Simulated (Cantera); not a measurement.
Source: NASA polynomial tables (part measured, part estimated), evaluated in Cantera. Values are per mole of reaction as written; species without (g) are pure solids or liquids, kept so even where they would boil at 1 bar.

3 SO3(g) + 3 MgO = 3 MgS + 4 O3(g)

```
T (K)  ΔH° (kJ)  ΔS° (J/K)  ΔG° (kJ)  log10 K
-----  --------  ---------  --------  -------
723           ?          ?         ?        ?
748           ?          ?         ?        ?
773      2526.5      268.8    2318.7  -156.68
798      2526.5      268.9    2311.9  -151.33
823           ?          ?         ?        ?
848           ?          ?         ?        ?
```

### Question
Fill in the missing entries.

### Answer

- 723, ΔH° (kJ): 2526.3
- 723, ΔS° (J/K): 268.6
- 723, ΔG° (kJ): 2332.1
- 723, log10 K: -168.48
- 748, ΔH° (kJ): 2526.4
- 748, ΔS° (J/K): 268.8
- 748, ΔG° (kJ): 2325.4
- 748, log10 K: -162.38
- 823, ΔH° (kJ): 2526.5
- 823, ΔS° (J/K): 268.9
- 823, ΔG° (kJ): 2305.2
- 823, log10 K: -146.31
- 848, ΔH° (kJ): 2526.5
- 848, ΔS° (J/K): 268.9
- 848, ΔG° (kJ): 2298.5
- 848, log10 K: -141.58
